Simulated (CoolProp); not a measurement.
A single-stage vapour-compression cycle with the fluid: evaporating at 216.15 K (dew point), condensing at 247.15 K (bubble point), superheat 10 K, subcooling 0 K, compressor efficiency 0.6, no pressure losses. The same conditions are run with several fluids, on thermodynamics alone (safety and materials aside).

The numbers come from the reference Helmholtz-energy equation of state of each fluid (carbonyl sulfide: Lemmon 2006; R115: Lemmon 2016; propane: Lemmon 2009; R13: Platzer 1990; dimethyl ether: Wu 2011; CHF3 (R23): Penoncello 2003) in CoolProp. The equations of Platzer and Polt are older, rougher fits.

```tsv
fluid	cooling COP	pressure ratio	discharge temperature (K)	refrigerating effect (kJ/kg)	volumetric capacity (kJ/m³)
carbonyl sulfide	3.61	3.77	343.2	283	672
R115	3.66	4.16	274.4	109	387
propane	3.71	3.92	296.9	385	459
R13	3.46	3.00	287.1	112	2130
dimethyl ether	3.70	4.93	315.5	445	214
CHF3 (R23)	3.43	3.23	307.9	183	2630
```
